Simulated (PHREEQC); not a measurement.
Part of a PHREEQC output (ion-association model, wateq4f.dat) (species under 1e-09 mol/kgw left out):

```
Initial solution 1.

-----------------------------Solution composition------------------------------

	Elements           Molality       Moles

	B                 1.300e-03   1.300e-03
	Cu(2)             1.300e-03   1.300e-03
	S(6)              1.300e-03   1.300e-03

----------------------------Description of solution----------------------------

                                       pH  =   5.272      Charge balance
                                       pe  =   4.000
                        Activity of water  =   1.000
                 Ionic strength (mol/kgw)  =   4.589e-03
                       Mass of water (kg)  =   1.000e+00
                 Total alkalinity (eq/kg)  =   1.945e-15
                       Temperature (°C)  =  25.00
                  Electrical balance (eq)  =   3.020e-15
 Percent error, 100*(Cat-|An|)/(Cat+|An|)  =   0.00
                               Iterations  =  10
                                  Total H  = 1.110163e+02
                                  Total O  = 5.551532e+01

----------------------------Distribution of species----------------------------

                                               Log       Log       Log    mole V
   Species          Molality    Activity  Molality  Activity     Gamma  cm³/mol

   H+              5.716e-06   5.349e-06    -5.243    -5.272    -0.029      0.00
   OH-             2.015e-09   1.871e-09    -8.696    -8.728    -0.032     (0)
   H2O             5.551e+01   9.999e-01     1.744    -0.000     0.000     18.07
B             1.300e-03
   H3BO3           1.300e-03   1.301e-03    -2.886    -2.886     0.000     (0)
   H2BO3-          1.509e-07   1.400e-07    -6.821    -6.854    -0.033     (0)
Cu(2)         1.300e-03
   Cu+2            1.143e-03   8.632e-04    -2.942    -3.064    -0.122     (0)
   CuSO4           1.517e-04   1.519e-04    -3.819    -3.819     0.000     (0)
   CuOH+           1.736e-06   1.614e-06    -5.761    -5.792    -0.032     (0)
   Cu2(OH)2+2      1.525e-06   1.139e-06    -5.817    -5.943    -0.127     (0)
   Cu(OH)2         6.295e-07   6.302e-07    -6.201    -6.201     0.000     (0)
S(6)          1.300e-03
   SO4-2           1.148e-03   8.617e-04    -2.940    -3.065    -0.125     (0)
   CuSO4           1.517e-04   1.519e-04    -3.819    -3.819     0.000     (0)
   HSO4-           4.817e-07   4.481e-07    -6.317    -6.349    -0.031     (0)

------------------------------Saturation indices-------------------------------

  Phase               SI** log IAP   log K(298 K,   1 atm)

  Antlerite         0.54      8.83    8.29  Cu3(OH)4SO4
  Brochantite       0.97     16.31   15.34  Cu4(OH)6SO4
  Chalcanthite     -3.49     -6.13   -2.64  CuSO4:5H2O
  Cu(OH)2          -1.16      7.48    8.64  Cu(OH)2
  CuOCuSO4        -10.18      1.35   11.53  CuO:CuSO4
  CuSO4            -9.14     -6.13    3.01  CuSO4
  H2(g)           -18.54    -21.69   -3.15  H2
  H2O(g)           -1.51     -0.00    1.51  H2O
  Langite          -0.48     16.31   16.79  Cu4(OH)6SO4:H2O
  O2(g)           -46.10    -48.99   -2.89  O2
  Tenorite         -0.14      7.48    7.62  CuO

**For a gas, SI = log10(fugacity). Fugacity = pressure * phi / 1 atm.
  For ideal gases, phi = 1.
```

Q: What share of the Cu does its main species hold, and what mean charge does dissolved Cu carry?

A: Cu+2 holds 88 % of the Cu; over all its species the charge per Cu is 1.76.

No solid was allowed to form. Saturation is exceeded, for instance for Brochantite, Antlerite; the values hold only as long as no solid forms. Rows of some solids may be left out of the saturation table. The pe isn't typed and stays at its default of 4, so the indices of metals, sulfur and redox gases mean little.
